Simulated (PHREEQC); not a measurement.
PHREEQC input (ion-association model, wateq4f.dat):

```
SOLUTION 1
  temp 76
  units mol/kgw
  pH 7 charge
  N(5) 0.46
  Ni 0.23
  B 0.093
  S(6) 3.2e-05
  Mn(2) 3.2e-05
END
```

Output (species under 1e-10 mol/kgw left out):

```
Initial solution 1.

-----------------------------Solution composition------------------------------

	Elements           Molality       Moles

	B                 9.300e-02   9.300e-02
	Mn(2)             3.200e-05   3.200e-05
	N(5)              4.600e-01   4.600e-01
	Ni                2.300e-01   2.300e-01
	S(6)              3.200e-05   3.200e-05

----------------------------Description of solution----------------------------

                                       pH  =   4.710      Charge balance
                                       pe  =   4.000
                        Activity of water  =   0.987
                 Ionic strength (mol/kgw)  =   6.900e-01
                       Mass of water (kg)  =   1.000e+00
                 Total alkalinity (eq/kg)  =  -1.031e-15
                       Temperature (°C)  =  76.00
                  Electrical balance (eq)  =  -7.738e-16
 Percent error, 100*(Cat-|An|)/(Cat+|An|)  =  -0.00
                               Iterations  =   8
                                  Total H  = 1.112915e+02
                                  Total O  = 5.716536e+01

----------------------------Distribution of species----------------------------

                                               Log       Log       Log    mole V
   Species          Molality    Activity  Molality  Activity     Gamma  cm³/mol

   H+              2.653e-05   1.951e-05    -4.576    -4.710    -0.133      0.00
   OH-             1.784e-08   1.033e-08    -7.749    -7.986    -0.237     (0)
   H2O             5.551e+01   9.867e-01     1.744    -0.006     0.000     18.49
B             9.300e-02
   H3BO3           9.299e-02   1.090e-01    -1.032    -0.963     0.069     (0)
   H2BO3-          1.345e-05   7.118e-06    -4.871    -5.148    -0.276     (0)
Mn(2)         3.200e-05
   Mn+2            3.076e-05   6.124e-06    -4.512    -5.213    -0.701     (0)
   Mn(NO3)2        1.232e-06   1.444e-06    -5.910    -5.841     0.069     (0)
   MnSO4           3.122e-09   3.659e-09    -8.506    -8.437     0.069     (0)
   MnOH+           4.349e-10   2.771e-10    -9.362    -9.557    -0.196     (0)
N(5)          4.600e-01
   NO3-            4.600e-01   2.555e-01    -0.337    -0.593    -0.255     (0)
   Mn(NO3)2        1.232e-06   1.444e-06    -5.910    -5.841     0.069     (0)
Ni            2.300e-01
   Ni+2            2.300e-01   6.356e-02    -0.638    -1.197    -0.558     (0)
   NiSO4           2.252e-05   2.639e-05    -4.647    -4.578     0.069     (0)
   NiOH+           1.308e-05   9.481e-06    -4.884    -5.023    -0.140     (0)
S(6)          3.200e-05
   NiSO4           2.252e-05   2.639e-05    -4.647    -4.578     0.069     (0)
   SO4-2           9.464e-06   1.464e-06    -5.024    -5.834    -0.810     (0)
   HSO4-           1.639e-08   1.016e-08    -7.785    -7.993    -0.208     (0)
   MnSO4           3.122e-09   3.659e-09    -8.506    -8.437     0.069     (0)

------------------------------Saturation indices-------------------------------

  Phase               SI** log IAP   log K(349 K,   1 atm)

  Birnessite      -21.99     21.61   43.60  MnO2
  Bunsenite        -1.67      8.22    9.89  NiO
  H2(g)           -17.42    -20.76   -3.34  H2
  H2O(g)           -0.39     -0.01    0.38  H2O
  Hausmannite     -20.24     30.02   50.25  Mn3O4
  Manganite       -12.44     12.90   25.34  MnOOH
  MnSO4           -12.06    -11.05    1.01  MnSO4
  Morenosite       -5.03     -7.07   -2.05  NiSO4:7H2O
  Ni(OH)2          -5.85      8.21   14.06  Ni(OH)2
  Ni4(OH)6SO4     -14.40     17.60   32.00  Ni4(OH)6SO4
  Nsutite         -20.95     21.61   42.56  MnO2
  O2(g)           -33.72    -36.82   -3.10  O2
  Pyrochroite     -11.01      4.19   15.20  Mn(OH)2
  Pyrolusite      -12.79     21.61   34.41  MnO2
  Retgersite       -5.14     -7.07   -1.92  NiSO4:6H2O

**For a gas, SI = log10(fugacity). Fugacity = pressure * phi / 1 atm.
  For ideal gases, phi = 1.
```

No solid was allowed to form. At this temperature some constants are extrapolated from 25 °C, and those without enthalpy data are left unchanged. Rows of some solids may be left out of the saturation table. The pe isn't typed and stays at its default of 4, so the indices of metals, sulfur and redox gases mean little. Solids whose constants lack an enthalpy keep their 25 °C log K in the table.
